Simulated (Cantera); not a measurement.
Input (Python, Cantera):

```python
import numpy as np
import cantera as ct

gas = ct.Solution("gri30.yaml")
gas.TPX = 673, 1000000, {'CH4': 1, 'O2': 3.51, 'N2': 13.2, 'CO2': 0.44}
inlet = ct.Reservoir(gas, clone=True)
gas.equilibrate("HP")  # start burning
reactor = ct.IdealGasConstPressureReactor(gas, energy="on", clone=False)
exhaust = ct.Reservoir(gas, clone=True)
tau = [0.094, 0.034, 0.012, 0.0044, 0.0016, 0.00057, 0.0002, 7.3e-05, 2.6e-05, 9.5e-06][0]
for a, b in ((inlet, reactor), (reactor, exhaust)):
    ct.MassFlowController(a, b, mdot=lambda t: reactor.mass / tau)
net = ct.ReactorNet([reactor])
show = ['CH4', 'O2', 'CH2', 'C2H4', 'H2O2', 'CH2O', 'H2']

rows = []
print(f"{'tau/s':>10s}{'T/K':>9s}" + "".join(f"{s:>11s}" for s in show))
for tau in [0.094, 0.034, 0.012, 0.0044, 0.0016, 0.00057, 0.0002, 7.3e-05, 2.6e-05, 9.5e-06]:
    net.initial_time = 0.0
    net.advance(30 * tau)
    before = gas.X
    net.advance(40 * tau)
    drift = np.max(np.abs(gas.X - before) / (gas.X + 1e-9))
    rows.append([gas.T, *gas[show].X, drift])
    print(f"{tau:10.3e}{gas.T:9.1f}" + "".join(f"{x:11.3e}" for x in gas[show].X))
```

Output:

```
     tau/s      T/K        CH4         O2        CH2       C2H4       H2O2       CH2O         H2
 9.400e-02   1866.8  2.802e-06  8.307e-02  4.387e-09  3.223e-10  1.281e-07  3.114e-07  1.557e-05
 3.400e-02   1866.0  6.977e-06  8.311e-02  1.202e-08  1.903e-09  1.464e-07  7.853e-07  2.120e-05
 1.200e-02   1864.1  1.637e-05  8.319e-02  3.323e-08  9.412e-09  1.878e-07  1.887e-06  3.462e-05
 4.400e-03   1860.4  3.486e-05  8.334e-02  8.636e-08  3.554e-08  2.645e-07  4.146e-06  6.230e-05
 1.600e-03   1853.0  7.266e-05  8.370e-02  2.185e-07  1.175e-07  3.968e-07  8.956e-06  1.193e-04
 5.700e-04   1837.9  1.566e-04  8.453e-02  5.377e-07  3.772e-07  6.180e-07  1.989e-05  2.387e-04
 2.000e-04   1803.5  3.836e-04  8.672e-02  1.257e-06  1.447e-06  1.012e-06  4.882e-05  5.069e-04
 7.300e-05    673.0  5.510e-02  1.934e-01  3.468e-33 -6.934e-17 -1.444e-17 -2.808e-16 -4.952e-16
 2.600e-05    673.0  5.510e-02  1.934e-01  5.706e-34  1.753e-20  3.747e-20  1.089e-18  1.252e-19
 9.500e-06    673.0  5.510e-02  1.934e-01  1.225e-34  3.851e-24  4.534e-21  1.364e-19  2.761e-23
```

Model: GRI-Mech 3.0 (53 species, 325 reactions), integrated in Cantera.
